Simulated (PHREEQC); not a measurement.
Part of a PHREEQC output (ion-association model, wateq4f.dat) (species under 1e-09 mol/kgw left out):

```
Initial solution 1.

-----------------------------Solution composition------------------------------

	Elements           Molality       Moles

	B                 5.900e-05   5.900e-05
	C(4)              1.308e-05   1.308e-05  Equilibrium with CO2(g)
	Cl                1.700e-01   1.700e-01
	Cu(2)             1.300e-03   1.300e-03
	F                 2.360e-04   2.360e-04
	K                 1.700e-01   1.700e-01
	N(5)              2.600e-03   2.600e-03

----------------------------Description of solution----------------------------

                                       pH  =   3.789      Charge balance
                                       pe  =   4.000
                        Activity of water  =   0.994
                 Ionic strength (mol/kgw)  =   1.737e-01
                       Mass of water (kg)  =   1.000e+00
                 Total alkalinity (eq/kg)  =  -2.360e-04
                       Total CO2 (mol/kg)  =   1.308e-05
                       Temperature (°C)  =  25.00
                  Electrical balance (eq)  =   2.014e-12
 Percent error, 100*(Cat-|An|)/(Cat+|An|)  =   0.00
                               Iterations  =  17
                                  Total H  = 1.110128e+02
                                  Total O  = 5.551422e+01

----------------------------Distribution of species----------------------------

                                               Log       Log       Log    mole V
   Species          Molality    Activity  Molality  Activity     Gamma  cm³/mol

   H+              2.023e-04   1.625e-04    -3.694    -3.789    -0.095      0.00
   H2O             5.551e+01   9.941e-01     1.744    -0.003     0.000     18.07
B             5.900e-05
   H3BO3           5.898e-05   6.139e-05    -4.229    -4.212     0.017     (0)
   BF2(OH)2-       1.282e-08   8.903e-09    -7.892    -8.050    -0.158     (0)
   BF(OH)3-        5.076e-09   3.525e-09    -8.294    -8.453    -0.158     (0)
C(4)          1.308e-05
   CO2             1.302e-05   1.355e-05    -4.885    -4.868     0.017     (0)
   HCO3-           4.888e-08   3.689e-08    -7.311    -7.433    -0.122     (0)
   CuHCO3+         9.374e-09   7.054e-09    -8.028    -8.152    -0.123     (0)
Cl            1.700e-01
   Cl-             1.698e-01   1.227e-01    -0.770    -0.911    -0.141     (0)
   CuCl+           1.729e-04   1.260e-04    -3.762    -3.900    -0.137     (0)
   CuCl2           7.977e-06   8.303e-06    -5.098    -5.081     0.017     (0)
   CuCl3-          4.960e-09   3.615e-09    -8.305    -8.442    -0.137     (0)
Cu(2)         1.300e-03
   Cu+2            1.118e-03   3.815e-04    -2.952    -3.418    -0.467     (0)
   CuCl+           1.729e-04   1.260e-04    -3.762    -3.900    -0.137     (0)
   CuCl2           7.977e-06   8.303e-06    -5.098    -5.081     0.017     (0)
   CuF+            1.331e-06   1.001e-06    -5.876    -5.999    -0.123     (0)
   CuOH+           3.203e-08   2.335e-08    -7.494    -7.632    -0.137     (0)
   CuHCO3+         9.374e-09   7.054e-09    -8.028    -8.152    -0.123     (0)
   CuCl3-          4.960e-09   3.615e-09    -8.305    -8.442    -0.137     (0)
F             2.360e-04
   F-              2.008e-04   1.442e-04    -3.697    -3.841    -0.144     (0)
   HF              3.376e-05   3.514e-05    -4.472    -4.454     0.017     (0)
   CuF+            1.331e-06   1.001e-06    -5.876    -5.999    -0.123     (0)
   HF2-            2.708e-08   1.945e-08    -7.567    -7.711    -0.144     (0)
   BF2(OH)2-       1.282e-08   8.903e-09    -7.892    -8.050    -0.158     (0)
   BF(OH)3-        5.076e-09   3.525e-09    -8.294    -8.453    -0.158     (0)
   H2F2            3.092e-09   3.218e-09    -8.510    -8.492     0.017     (0)
K             1.700e-01
   K+              1.700e-01   1.228e-01    -0.770    -0.911    -0.141     (0)
N(5)          2.600e-03
   NO3-            2.600e-03   1.838e-03    -2.585    -2.736    -0.151     (0)

------------------------------Saturation indices-------------------------------

  Phase               SI** log IAP   log K(298 K,   1 atm)

  Atacamite        -3.73      3.61    7.34  Cu2(OH)3Cl
  Azurite         -13.72     -9.97    3.75  Cu3(OH)2(CO3)2
  CO2(g)           -3.40     -4.87   -1.47  CO2
  Cu(OH)2          -4.49      4.15    8.64  Cu(OH)2
  Cu2(OH)3NO3      -7.45      1.79    9.24  Cu2(OH)3NO3
  CuCO3            -7.76    -17.39   -9.63  CuCO3
  CuF2            -10.48    -11.10   -0.62  CuF2
  CuF2:2H2O        -6.56    -11.11   -4.55  CuF2:2H2O
  H2(g)           -15.58    -18.73   -3.15  H2
  H2O(g)           -1.51     -0.00    1.51  H2O
  Malachite        -8.06     -2.91    5.15  Cu2(OH)2CO3
  Melanothallite   -8.97     -5.24    3.73  CuCl2
  O2(g)           -52.04    -54.93   -2.89  O2
  Tenorite         -3.46      4.16    7.62  CuO

**For a gas, SI = log10(fugacity). Fugacity = pressure * phi / 1 atm.
  For ideal gases, phi = 1.
```

Problem. What share of the Cu does its main species hold, and what mean charge does dissolved Cu carry?

Solution. Cu+2 holds 86 % of the Cu; over all its species the charge per Cu is 1.85.

Precipitation was switched off in this run. Real BF4- forms and hydrolyses slowly; the run takes it at equilibrium. Rows of some solids may be left out of the saturation table. The pe isn't typed and stays at its default of 4, so the indices of metals, sulfur and redox gases mean little.
